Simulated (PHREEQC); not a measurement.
0.22 g of hydrous ferric oxide (600 m²/g; 0.2 weak and 0.005 strong sites per Fe, Dzombak-Morel constants, diffuse double layer) in 1 kg of water with 0.05 mol/kgw of an inert sodium salt and 0.00011 mol MnCl2 and 4.8e-05 mol CdCl2, at 25 °C; the pH is set by adding NaOH or the inert anion's acid. No oxygen is let in. No CO2 enters from the air. No solid was allowed to form.

Base run: PHREEQC, ion-association model, wateq4f.dat. Each further column changes one thing. The table gives Mn sorbed (%).

| pH | base | no electrostatic term (-no_edl) | background salt from 0.05 to 0.005 mol/kgw | oxide from 0.22 to 1.1 g/kgw | 0.00031 mol/kgw NiCl2 added |
|---|---|---|---|---|---|
| 3 | 0.0 | 0.0 | 0.0 | 0.0 | 0.0 |
| 4.5 | 0.0 | 0.0 | 0.0 | 0.0 | 0.0 |
| 5.5 | 0.4 | 0.9 | 0.4 | 2.0 | 0.3 |
| 7 | 8.4 | 22.3 | 9.1 | 43.3 | … |
| 8.5 | 86.7 | 92.8 | 89.5 | 99.5 | … |
| 9.5 | 99.6 | 97.3 | 99.8 | 100.0 | … |
| 11 | 100.0 | … | 100.0 | 100.0 | 95.5 |

Problem. Fill in the missing entries.

Solution. 
- 7, 0.00031 mol/kgw NiCl2 added: 3.7
- 8.5, 0.00031 mol/kgw NiCl2 added: 19.3
- 9.5, 0.00031 mol/kgw NiCl2 added: 28.5
- 11, no electrostatic term (-no_edl): 95.2

The oxide is taken as insoluble; below pH 4 it would dissolve. In at least one series the solution becomes supersaturated in solids that the run did not let form, among them Pyrochroite, Cd(OH)2.
